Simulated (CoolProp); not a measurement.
The fluid at 407.03 K and 0.388 MPa expands adiabatically to 0.173 MPa with isentropic efficiency 0.7. The same conditions are run with several fluids, on thermodynamics alone (safety and materials aside).

Values from CoolProp's reference Helmholtz-energy equation of state of each fluid (R125: Lemmon 2005; vinyl chloride: Thol 2022; R227EA: Lemmon 2016; R1123: Akasaka 2020; methane: Setzmann 1991).

| fluid | work (kJ/kg) | final temperature (K) | final density (kg/m³) |
|---|---|---|---|
| R125 | 15.2 | 389.6 | 6.48 |
| vinyl chloride | 28.4 | 377.2 | 3.50 |
| R227EA | 10.7 | 394.3 | 9.13 |
| R1123 | 22.1 | 383.6 | 4.49 |
| methane | 110 | 362.5 | 0.922 |
